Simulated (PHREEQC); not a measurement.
Part of a PHREEQC output (ion-association model, phreeqc.dat) (species under 1e-09 mol/kgw left out):

```
Initial solution 1.

-----------------------------Solution composition------------------------------

	Elements           Molality       Moles

	B                 3.600e-02   3.600e-02
	Cl                5.000e-02   5.000e-02
	Cu(2)             7.000e-03   7.000e-03
	N(5)              1.400e-02   1.400e-02

----------------------------Description of solution----------------------------

                                       pH  =   1.375      Charge balance
                                       pe  =   4.000
    Specific Conductance (µS/cm,  10°C)  = 13371
                        Density (g/cm³)  =   1.00260
                               Volume (L)  =   1.00275
                        Activity of water  =   0.997
                 Ionic strength (mol/kgw)  =   7.062e-02
                       Mass of water (kg)  =   1.000e+00
                 Total alkalinity (eq/kg)  =  -5.000e-02
                       Temperature (°C)  =  10.00
                  Electrical balance (eq)  =   1.345e-14
 Percent error, 100*(Cat-|An|)/(Cat+|An|)  =   0.00
                               Iterations  =   9
                                  Total H  = 1.111704e+02
                                  Total O  = 5.565622e+01

----------------------------Distribution of species----------------------------

                                               Log       Log       Log    mole V
   Species          Molality    Activity  Molality  Activity     Gamma  cm³/mol

   H+              5.000e-02   4.214e-02    -1.301    -1.375    -0.074      0.00
   H2O             5.551e+01   9.973e-01     1.744    -0.001     0.000     18.02
B             3.600e-02
   H3BO3           3.600e-02   3.659e-02    -1.444    -1.437     0.007     37.81
Cl            5.000e-02
   Cl-             4.981e-02   3.961e-02    -1.303    -1.402    -0.099     17.56
   CuCl+           1.884e-04   1.503e-04    -3.725    -3.823    -0.098      5.77
   CuCl2           2.652e-06   2.695e-06    -5.576    -5.569     0.007      8.95
Cu(2)         7.000e-03
   Cu+2            6.809e-03   3.054e-03    -2.167    -2.515    -0.348    -26.07
   CuCl+           1.884e-04   1.503e-04    -3.725    -3.823    -0.098      5.77
   CuCl2           2.652e-06   2.695e-06    -5.576    -5.569     0.007      8.95
N(5)          1.400e-02
   NO3-            1.400e-02   1.099e-02    -1.854    -1.959    -0.105     27.86

------------------------------Saturation indices-------------------------------

  Phase               SI** log IAP   log K(283 K,   1 atm)

  H2(g)           -10.78    -13.83   -3.05  H2
  H2O(g)           -1.91     -0.00    1.91  H2O
  O2(g)           -67.05    -69.81   -2.77  O2

**For a gas, SI = log10(fugacity). Fugacity = pressure * phi / 1 atm.
  For ideal gases, phi = 1.
```

Problem. What share of the Cu does its main species hold, and what mean charge does dissolved Cu carry?

Solution. Cu+2 holds 97 % of the Cu; over all its species the charge per Cu is 1.97.

This is a speciation only: nothing precipitates in the calculation. Complexes and solids missing from the database can't appear. Constants without temperature data keep their 25 °C values here. Rows of some solids may be left out of the saturation table. The pe isn't typed and stays at its default of 4, so the indices of metals, sulfur and redox gases mean little. Solids whose constants lack an enthalpy keep their 25 °C log K in the table.
